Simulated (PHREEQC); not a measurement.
A solution holds 0.02 mol Na3PO4 and 0.00012 mol KBr per kg of water, at 25 °C. It is in equilibrium with CO2 at log p = 0 (atm). Otherwise closed; pH follows from the charge balance.

Equilibrium calculation in PHREEQC: ion-association model, phreeqc.dat.

| Property | Value |
|---|---|
| pH | 6.28 |
| ionic strength | 0.0628 mol/kgw |
| specific conductance | 4620 µS/cm |
| density | 1.001 g/cm³ |
| total alkalinity | 40.0 meq/kg |

```tsv
species	molality	activity	log γ
Na+	0.0590	0.0479	-0.091
HCO3-	0.0354	0.0289	-0.088
CO2	0.0333	0.0338	0.006
H2PO4-	0.0162	0.0132	-0.088
HPO4-2	0.00363	0.00158	-0.362
NaHCO3	0.000767	0.000779	0.006
NaHPO4-	0.000181	0.000147	-0.088
Br-	0.000120	9.48e-5	-0.103
K+	0.000120	9.54e-5	-0.098
```

Precipitation was switched off in this run.
